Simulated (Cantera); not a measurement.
# Reactions in the system N-O-V

Standard-state values (1 bar) from the NASA 1993 polynomials, evaluated with Cantera. Values are per mole of reaction as written; species without (g) are pure solids or liquids, kept so even where they would boil at 1 bar. VN, VO: taken at fixed stoichiometry.

6 VO + O3(g) → 3 V2O3

```csv
T (K),ΔH° (kJ),ΔS° (J/K),ΔG° (kJ),log10 K
648,-1203.7,-170.9,-1093.0,88.10
698,-1203.4,-170.3,-1084.5,81.15
748,-1203.1,-170.0,-1076.0,75.14
798,-1203.0,-169.8,-1067.5,69.87
848,-1202.9,-169.8,-1059.0,65.23
```

2 NO(g) + 7 V2O4 → 2 VN + 6 V2O5

```csv
T (K),ΔH° (kJ),ΔS° (J/K),ΔG° (kJ),log10 K
648,5.3,-478.1,315.1,-25.40
698,5.7,-477.5,339.0,-25.37
748,6.1,-476.9,362.9,-25.34
798,6.7,-476.2,386.7,-25.31
848,7.3,-475.4,410.5,-25.28
```
